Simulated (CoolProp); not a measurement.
The fluid at 393.52 K and 0.158 MPa flows at 0.2 m/s in a round tube of 100 mm bore and 0.25 µm roughness, fully developed (64/Re and Nu = 3.66 if laminar; Colebrook and Gnielinski if turbulent). The same conditions are run with several fluids, on thermodynamics alone (safety and materials aside).

Computed with CoolProp (reference Helmholtz-energy equation of state of each fluid (water: Wagner 2002; R22: Kamei 1995; R1234yf: Lemmon 2022; R141b: Lemmon 2006; R236EA: Rui 2013)).

Rank water, R22, R1234yf, R141b, R236EA by Reynolds number, highest first.

R236EA (10300), R141b (9480), R1234yf (6860), R22 (4650), water (1370)

```tsv
fluid	Darcy friction factor	pressure drop (Pa/m)	heat-transfer coefficient (W/(m² K))	mass flow (kg/h)
water	0.0468	0.00830	0.970	5.01
R22	0.0382	0.0322	2.84	23.8
R1234yf	0.0342	0.0382	4.93	31.6
R141b	0.0313	0.0362	4.66	32.7
R236EA	0.0306	0.0459	6.33	42.3
```

Transport values come from each fluid's own correlations; those of R22, R1234yf, R141b, R236EA are estimates that may be off by 10 % or more.
